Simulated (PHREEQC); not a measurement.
Part of a PHREEQC output (ion-association model, wateq4f.dat) (species under 1e-09 mol/kgw left out):

```
Initial solution 1.

-----------------------------Solution composition------------------------------

	Elements           Molality       Moles

	C(4)              1.700e-03   1.700e-03
	Na                9.617e-01   9.617e-01
	S(6)              9.600e-01   9.600e-01

----------------------------Description of solution----------------------------

                                       pH  =   0.853      Charge balance
                                       pe  =   4.000
                        Activity of water  =   0.965
                 Ionic strength (mol/kgw)  =   1.180e+00
                       Mass of water (kg)  =   1.000e+00
                 Total alkalinity (eq/kg)  =  -9.583e-01
                       Total CO2 (mol/kg)  =   1.700e-03
                       Temperature (°C)  =  60.00
                  Electrical balance (eq)  =  -2.776e-17
 Percent error, 100*(Cat-|An|)/(Cat+|An|)  =  -0.00
                               Iterations  =  10
                                  Total H  = 1.119707e+02
                                  Total O  = 5.934962e+01

----------------------------Distribution of species----------------------------

                                               Log       Log       Log    mole V
   Species          Molality    Activity  Molality  Activity     Gamma  cm³/mol

   H+              1.931e-01   1.403e-01    -0.714    -0.853    -0.139      0.00
   H2O             5.551e+01   9.655e-01     1.744    -0.015     0.000     18.32
C(4)          1.700e-03
   CO2             1.700e-03   2.231e-03    -2.770    -2.652     0.118     (0)
   HCO3-           1.248e-08   7.870e-09    -7.904    -8.104    -0.200     (0)
   NaHCO3          2.078e-09   2.727e-09    -8.682    -8.564     0.118     (0)
Na            9.617e-01
   Na+             8.769e-01   6.162e-01    -0.057    -0.210    -0.153     (0)
   NaSO4-          8.478e-02   5.347e-02    -1.072    -1.272    -0.200     (0)
   NaHCO3          2.078e-09   2.727e-09    -8.682    -8.564     0.118     (0)
S(6)          9.600e-01
   HSO4-           7.652e-01   4.557e-01    -0.116    -0.341    -0.225     (0)
   SO4-2           1.100e-01   1.419e-02    -0.959    -1.848    -0.889     (0)
   NaSO4-          8.478e-02   5.347e-02    -1.072    -1.272    -0.200     (0)

------------------------------Saturation indices-------------------------------

  Phase               SI** log IAP   log K(333 K,   1 atm)

  CO2(g)           -0.87     -2.65   -1.78  CO2
  H2(g)            -9.71    -12.99   -3.29  H2
  H2O(g)           -0.71     -0.02    0.70  H2O
  Mirabilite       -2.77     -2.42    0.35  Na2SO4:10H2O
  Nahcolite        -8.05     -8.31   -0.26  NaHCO3
  Natron          -17.87    -17.97   -0.10  Na2CO3:10H2O
  O2(g)           -53.25    -56.32   -3.06  O2
  Thenardite       -2.05     -2.27   -0.22  Na2SO4
  Thermonatrite   -17.74    -17.83   -0.09  Na2CO3:H2O
  Trona           -23.98    -26.16   -2.18  NaHCO3:Na2CO3:2H2O

**For a gas, SI = log10(fugacity). Fugacity = pressure * phi / 1 atm.
  For ideal gases, phi = 1.
```

What share of the S does its main species hold, and what mean charge does dissolved S carry?

HSO4- holds 80 % of the S; over all its species the charge per S is -1.11.

This is a speciation only: nothing precipitates in the calculation. Caution: at this ionic strength the ion-association model is outside its range; a Pitzer model would be the better tool where its parameters exist. At this temperature some constants are extrapolated from 25 °C, and those without enthalpy data are left unchanged. Rows of some solids may be left out of the saturation table. The pe isn't typed and stays at its default of 4, so the indices of metals, sulfur and redox gases mean little. Solids whose constants lack an enthalpy keep their 25 °C log K in the table.
